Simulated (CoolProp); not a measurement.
A single-stage vapour-compression cycle with diethyl ether: evaporating at 318.15 K (dew point), condensing at 382.15 K (bubble point), superheat 10 K, subcooling 0 K, compressor efficiency 0.65, no pressure losses. Each further row changes one setting.

Model: reference Helmholtz-energy equation of state, Thol 2014, in CoolProp.

```
case                              cooling COP  pressure ratio  discharge temperature (K)  refrigerating effect (kJ/kg)  volumetric capacity (kJ/m³)
--------------------------------  -----------  --------------  -------------------------  ----------------------------  ---------------------------
as stated                                2.22            5.50                      389.1                           204                          846
evaporating temperature 323.15 K         2.54      (withheld)                      388.9                           211                         1020
condensing temperature 377.15 K          2.53      (withheld)                 (withheld)                           217                          903
subcooling 5 K                     (withheld)            5.50                      389.1                           217                          903
superheat 20 K                           2.32            5.50                 (withheld)                    (withheld)                   (withheld)
compressor efficiency 0.55         (withheld)            5.50                      396.6                           204                          846
```

Question: What belongs in the gaps?

Answer: 
- evaporating temperature 323.15 K, pressure ratio: 4.68
- condensing temperature 377.15 K, pressure ratio: 4.93
- condensing temperature 377.15 K, discharge temperature (K): 384.9
- subcooling 5 K, cooling COP: 2.37
- superheat 20 K, discharge temperature (K): 399.2
- superheat 20 K, refrigerating effect (kJ/kg): 222
- superheat 20 K, volumetric capacity (kJ/m³): 889
- compressor efficiency 0.55, cooling COP: 1.88
